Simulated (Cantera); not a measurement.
Source: NASA polynomial tables (part measured, part estimated), evaluated in Cantera. Values are per mole of reaction as written; species without (g) are pure solids or liquids, kept so even where they would boil at 1 bar.

H2(g) + K2S ⇌ H2S(g) + 2 K(g), with ΔH° = 534.0 kJ and ΔS° = 280.3 J/K at 300 K.

Task: How far is the shortcut ΔG° ≈ ΔH°(300 K) − T·ΔS°(300 K) from the full temperature-dependent value at 2623, 2648, 2673, 2698, 2723, 2748, 2773, 2798 K?

Result: 
```csv
T (K),shortcut (kJ),full (kJ),difference (kJ),difference in log10 K,condensed phases
2623,-201.3,-46.7,-154.6,3.08,K2S(l)
2648,-208.3,-51.1,-157.2,3.10,K2S(l)
2673,-215.3,-55.5,-159.8,3.12,K2S(l)
2698,-222.3,-59.9,-162.4,3.14,K2S(l)
2723,-229.3,-64.2,-165.0,3.17,K2S(l)
2748,-236.3,-68.6,-167.7,3.19,K2S(l)
2773,-243.3,-73.0,-170.3,3.21,K2S(l)
2798,-250.3,-77.3,-173.0,3.23,K2S(l)
```
The shortcut ignores heat capacities and the phase changes listed.
